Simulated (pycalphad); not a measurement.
CALPHAD calculation (pycalphad, COST 507 light-alloy database (1999)), 1 atm. The data set is of 1999 and partly superseded. Amounts are mole fractions of atoms.

**Question.** Give the equilibrium state of Hf-1.9B (at.%) at 1627 °C.

**Answer.** 
```
T = 1900.00 K, P = 101325 Pa, N = 1 mol of atoms
G = -138625 J/mol, H = 48560 J/mol, S = 98.52 J/(mol K)  (SER reference)
chemical potentials (J/mol): Hf -137447, B -199455
phase             fraction      x(Hf)       x(B)
HCP_A3              0.9825     0.9896     0.0104
BM                  0.0175     0.5000     0.5000
```

**Question.** Give the equilibrium state of Hf-1.9B (at.%) at 2077 °C.

**Answer.** 
```
T = 2350.00 K, P = 101325 Pa, N = 1 mol of atoms
G = -185913 J/mol, H = 76102 J/mol, S = 111.50 J/(mol K)  (SER reference)
chemical potentials (J/mol): Hf -184742, B -246385
phase             fraction      x(Hf)       x(B)
BCC_A2              0.8053     0.9959     0.0041
LIQUID              0.1947     0.9194     0.0806
```

Database names, with the compositions (at.%) that they take in these runs: BM: Hf 50 B 50. BCC_A2 is bcc; HCP_A3 is hcp.
